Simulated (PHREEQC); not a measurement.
Predominance of As at 25 °C: total As 0.002 mol/kgw, in an inert sodium salt; pH is set by adding NaOH or an inert acid, and the ionic strength runs from 0.11 to 0.26 mol/kgw over the map. No CO2 enters from the air. The second axis is pe, inside the stability field of water, with full redox equilibrium. Only these solids could form: Arsenolite, As_native.  Each point names the form that holds most of the As.

The numbers come from PHREEQC with the ion-association model, wateq4f.dat.

Q: Which form predominates at each of these points? (1) pH 2, pe 3.5 (Eh 0.21 V); (2) pH 5, pe 5 (Eh 0.30 V); (3) pH 1, pe 14 (Eh 0.83 V); (4) pH 6, pe -1 (Eh -0.06 V); (5) pH 13, pe -8.5 (Eh -0.50 V).

A: (1) H3AsO3 (aq); (2) H2AsO4-; (3) H3AsO4 (aq); (4) H3AsO3 (aq); (5) AsO4-3.

Phases and species missing from the database can't appear, and slow reactions may keep a real system off this map.
